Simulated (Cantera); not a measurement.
Charge: 1 mol CHF3, 0.04 mol Si, at 725 °C and 1100 Pa.

Method: chemical equilibrium by Gibbs-energy minimisation in Cantera with the NASA 1993 tables (ideal gas, pure condensed phases). Candidate condensed phases: C, C6H6, C7H8, C8H18, Si, SiC; 113 gas species. Gases not in the tables: C2F6 and larger saturated fluorocarbons. Rates play no part.

Base state: HF 0.667, CF4 0.307, SiF4 0.0267 (mole fractions); condensed: C(graphite).

Q: What changes in the equilibrium state with this change: temperature from 725 °C to 1527 °C?

A: 
| species | before | after |
|---|---|---|
| HF | 0.667 | 0.662 |
| CF4 | 0.307 | 0.299 |
| SiF4 | 0.0267 | 0.0265 |
| CF2 | 2.67e-9 | 0.00917 |
| F | <1e-9 | 0.00296 |
| CF3 | 4.09e-9 | 0.000804 |
| C(graphite), mol | 0.540 | 0.534 |
